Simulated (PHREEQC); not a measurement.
A solution holds 0.00026 mol H4SiO4, 0.00029 mol NH4Cl and 0.00027 mol H2SeO4 per kg of water, at 10 °C. Closed to the air; pH follows from the charge balance.

Model: ion-association model, wateq4f.dat, run in PHREEQC.

Give the saturation index SI = log(IAP/K) of Chalcedony (SiO2), SiO2(a) (SiO2), before anything precipitates. Which could form?

Chalcedony +0.15; SiO2(a) -0.74. Supersaturated: Chalcedony. (pH 3.29.)

Away from 25 °C the constants follow the database's enthalpies or fits; those with neither stay at their 25 °C values.
